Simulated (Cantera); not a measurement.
What does this Cantera script print?

```python
import numpy as np
import cantera as ct

gas = ct.Solution("gri30.yaml")
gas.TPX = 1400, 220000, {'C2H4': 1, 'O2': 1.36, 'N2': 5.13}
reactor = ct.IdealGasConstPressureReactor(gas, energy="on", clone=False)
net = ct.ReactorNet([reactor])
net.rtol, net.atol = 1e-08, 1e-16
show = ['C2H4', 'O2', 'CH2', 'NO', 'NO2']
times = np.geomspace(1e-06, 0.5, 11)

steps = ct.SolutionArray(gas, extra=["t"])
rows = []
print(f"{'t/s':>10s}{'T/K':>9s}{'P/Pa':>11s}" + "".join(f"{s:>11s}" for s in show))
for t in times:
    while net.time < t:
        t_next = net.step()
        steps.append(gas.state, t=t_next)
    rows.append([np.interp(t, steps.t, y) for y in (steps.T, steps.P, *steps(*show).X.T)])
    print(f"{t:10.3e}{rows[-1][0]:9.1f}{rows[-1][1]:11.4g}" + "".join(f"{x:11.3e}" for x in rows[-1][2:]))
rate = np.gradient(steps.T, steps.t)
print("integrator steps:", len(steps.t))
if steps.T.max() > steps.T[0] + 200:
    print(f"time of steepest temperature rise: {steps.t[rate.argmax()]:.4e} s")
gas.TPX = 1400, 220000, {'C2H4': 1, 'O2': 1.36, 'N2': 5.13}
gas.equilibrate("HP")
print(f"equilibrium (HP): T = {gas.T:.1f} K  " + "  ".join(f"{s} {gas[s].X[0]:.3e}" for s in show))
```

It prints:

```
       t/s      T/K       P/Pa       C2H4         O2        CH2         NO        NO2
 1.000e-06   1400.0    2.2e+05  1.335e-01  1.816e-01  1.038e-15  1.388e-19  1.070e-26
 3.714e-06   1400.0    2.2e+05  1.335e-01  1.816e-01  2.736e-14  3.618e-18  2.738e-24
 1.380e-05   1400.0    2.2e+05  1.335e-01  1.816e-01  4.238e-11  2.180e-15  7.292e-19
 5.125e-05   2686.3    2.2e+05  1.206e-05  6.970e-06  8.107e-05  1.391e-04  1.560e-09
 1.904e-04   2657.9    2.2e+05  1.091e-08  6.214e-06  1.377e-06  5.209e-04  4.208e-09
 7.071e-04   2638.9    2.2e+05  1.678e-16  1.054e-05  2.334e-11  5.010e-04  4.091e-09
 2.627e-03   2640.3    2.2e+05  1.268e-16  1.090e-05  1.849e-11  2.374e-04  1.960e-09
 9.756e-03   2640.8    2.2e+05  1.232e-16  1.096e-05  1.803e-11  1.778e-04  1.471e-09
 3.624e-02   2640.8    2.2e+05  1.232e-16  1.096e-05  1.803e-11  1.773e-04  1.467e-09
 1.346e-01   2640.8    2.2e+05  1.232e-16  1.096e-05  1.803e-11  1.773e-04  1.467e-09
 5.000e-01   2640.8    2.2e+05  1.232e-16  1.096e-05  1.803e-11  1.773e-04  1.467e-09
integrator steps: 1632
time of steepest temperature rise: 2.5905e-05 s
equilibrium (HP): T = 2640.8 K  C2H4 1.339e-16  O2 1.096e-05  CH2 1.948e-11  NO 1.773e-04  NO2 1.467e-09
```

Cantera simulation using GRI-Mech 3.0 (53 species, 325 reactions); the numbers are that mechanism's predictions, not measurements. GRI-Mech 3.0 was tuned for natural gas; its chemistry of ethylene as a main component is partial and can be far from experiment.
